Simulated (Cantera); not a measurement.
A Cantera script and its output.

```python
import numpy as np
import cantera as ct

gas = ct.Solution("gri30.yaml")
gas.TPX = 625, 320000, {'C2H6': 1, 'O2': 2.92, 'N2': 11}
inlet = ct.Reservoir(gas, clone=True)
gas.equilibrate("HP")  # start burning
reactor = ct.IdealGasConstPressureReactor(gas, energy="on", clone=False)
exhaust = ct.Reservoir(gas, clone=True)
tau = [0.091, 0.042, 0.019, 0.009, 0.0042, 0.0019, 0.00089, 0.00041, 0.00019, 8.8e-05, 4.1e-05, 1.9e-05][0]
for a, b in ((inlet, reactor), (reactor, exhaust)):
    ct.MassFlowController(a, b, mdot=lambda t: reactor.mass / tau)
net = ct.ReactorNet([reactor])
show = ['C2H6', 'O2', 'HO2', 'CH2CO', 'C2H2', 'H2', 'HCN']

rows = []
print(f"{'tau/s':>10s}{'T/K':>9s}" + "".join(f"{s:>11s}" for s in show))
for tau in [0.091, 0.042, 0.019, 0.009, 0.0042, 0.0019, 0.00089, 0.00041, 0.00019, 8.8e-05, 4.1e-05, 1.9e-05]:
    net.initial_time = 0.0
    net.advance(30 * tau)
    before = gas.X
    net.advance(40 * tau)
    drift = np.max(np.abs(gas.X - before) / (gas.X + 1e-9))
    rows.append([gas.T, *gas[show].X, drift])
    print(f"{tau:10.3e}{gas.T:9.1f}" + "".join(f"{x:11.3e}" for x in gas[show].X))
```

Output:

```
     tau/s      T/K       C2H6         O2        HO2      CH2CO       C2H2         H2        HCN
 9.100e-02   2406.1  7.038e-08  3.637e-04  1.744e-07  3.294e-08  1.119e-06  2.078e-02  7.310e-07
 4.200e-02   2402.7  1.499e-07  4.439e-04  2.154e-07  6.880e-08  2.163e-06  2.084e-02  1.360e-06
 1.900e-02   2396.6  3.219e-07  5.979e-04  2.979e-07  1.425e-07  3.961e-06  2.097e-02  2.353e-06
 9.000e-03   2387.3  6.521e-07  8.499e-04  4.406e-07  2.746e-07  6.511e-06  2.118e-02  3.600e-06
 4.200e-03   2373.3  1.321e-06  1.266e-03  6.893e-07  5.213e-07  1.012e-05  2.150e-02  5.121e-06
 1.900e-03   2352.8  2.719e-06  1.932e-03  1.109e-06  1.001e-06  1.520e-05  2.200e-02  6.908e-06
 8.900e-04   2327.1  5.379e-06  2.852e-03  1.720e-06  1.876e-06  2.176e-05  2.264e-02  8.820e-06
 4.100e-04   2294.4  1.081e-05  4.137e-03  2.628e-06  3.636e-06  3.134e-05  2.344e-02  1.115e-05
 1.900e-04   2256.2  2.198e-05  5.861e-03  3.946e-06  7.208e-06  4.672e-05  2.433e-02  1.431e-05
 8.800e-05   2212.3  4.669e-05  8.345e-03  6.069e-06  1.497e-05  7.670e-05  2.524e-02  1.938e-05
 4.100e-05   2156.7  1.098e-04  1.267e-02  1.059e-05  3.463e-05  1.539e-04  2.619e-02  2.854e-05
 1.900e-05    625.0  6.702e-02  1.957e-01  1.765e-17  4.126e-17  5.785e-17  1.034e-15  8.429e-19
```

Cantera simulation using GRI-Mech 3.0 (53 species, 325 reactions); the numbers are that mechanism's predictions, not measurements.
